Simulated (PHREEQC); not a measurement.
Metal-bearing waste water: speciation

A solution holds 4.6 mmol/kgw CuSO4, 3 mmol/kgw CuCl2, 160 mmol/kgw HCl and 9.3 mmol/kgw Na2SO4, at 25 °C. Closed to the air; pH follows from the charge balance.

Equilibrium calculation in PHREEQC: ion-association model, wateq4f.dat.

### Question
Give the saturation index SI = log(IAP/K) of Mirabilite (Na2SO4:10H2O), Chalcanthite (CuSO4:5H2O), Halite (NaCl), before anything precipitates. Which could form?

### Answer
Mirabilite -5.78; Chalcanthite -3.20; Halite -4.37. All of them are undersaturated. (pH 0.92.)
